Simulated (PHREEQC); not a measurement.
PHREEQC input (ion-association model, phreeqc.dat):

```
SOLUTION 1
  temp 45
  units mmol/kgw
  pH 7 charge
  N(5) 30
  Pb 15
END
```

Output (species under 1e-12 mol/kgw left out):

```
Initial solution 1.

-----------------------------Solution composition------------------------------

	Elements           Molality       Moles

	N(5)              3.000e-02   3.000e-02
	Pb                1.500e-02   1.500e-02

----------------------------Description of solution----------------------------

                                       pH  =   4.859      Charge balance
                                       pe  =   4.000
    Specific Conductance (µS/cm,  45°C)  = 4640
                        Density (g/cm³)  =   0.99447
                               Volume (L)  =   1.01056
                        Activity of water  =   0.999
                 Ionic strength (mol/kgw)  =   4.023e-02
                       Mass of water (kg)  =   1.000e+00
                 Total alkalinity (eq/kg)  =  -2.120e-16
                       Temperature (°C)  =  45.00
                  Electrical balance (eq)  =  -1.647e-13
 Percent error, 100*(Cat-|An|)/(Cat+|An|)  =  -0.00
                               Iterations  =   6
                                  Total H  = 1.110125e+02
                                  Total O  = 5.559623e+01

----------------------------Distribution of species----------------------------

                                               Log       Log       Log    mole V
   Species          Molality    Activity  Molality  Activity     Gamma  cm³/mol

   H+              1.612e-05   1.383e-05    -4.793    -4.859    -0.066      0.00
   OH-             3.553e-09   2.914e-09    -8.449    -8.535    -0.086     -3.54
   H2O             5.551e+01   9.993e-01     1.744    -0.000     0.000     18.19
N(5)          3.000e-02
   NO3-            2.762e-02   2.253e-02    -1.559    -1.647    -0.088     31.10
   PbNO3+          2.382e-03   1.972e-03    -2.623    -2.705    -0.082     (0)
Pb            1.500e-02
   Pb+2            1.260e-02   5.917e-03    -1.900    -2.228    -0.328    -15.29
   PbNO3+          2.382e-03   1.972e-03    -2.623    -2.705    -0.082     (0)
   PbOH+           1.007e-05   8.335e-06    -4.997    -5.079    -0.082     (0)
   Pb2OH+3         6.044e-06   1.104e-06    -5.219    -5.957    -0.738     (0)
   Pb3(OH)4+2      2.635e-10   1.238e-10    -9.579    -9.907    -0.328     (0)
   Pb(OH)2         2.321e-10   2.343e-10    -9.634    -9.630     0.004     (0)

------------------------------Saturation indices-------------------------------

  Phase               SI** log IAP   log K(318 K,   1 atm)

  H2(g)           -17.82    -20.95   -3.13  H2
  H2O(g)           -1.03     -0.00    1.03  H2O
  O2(g)           -41.42    -44.43   -3.01  O2
  Pb(OH)2          -0.02      7.49    7.51  Pb(OH)2

**For a gas, SI = log10(fugacity). Fugacity = pressure * phi / 1 atm.
  For ideal gases, phi = 1.
```

This is a speciation only: nothing precipitates in the calculation. Constants without temperature data keep their 25 °C values here. Rows of some solids may be left out of the saturation table. The pe isn't typed and stays at its default of 4, so the indices of metals, sulfur and redox gases mean little. The printed conductance leaves out ions that have no diffusion coefficient in the database. Solids whose constants lack an enthalpy keep their 25 °C log K in the table.
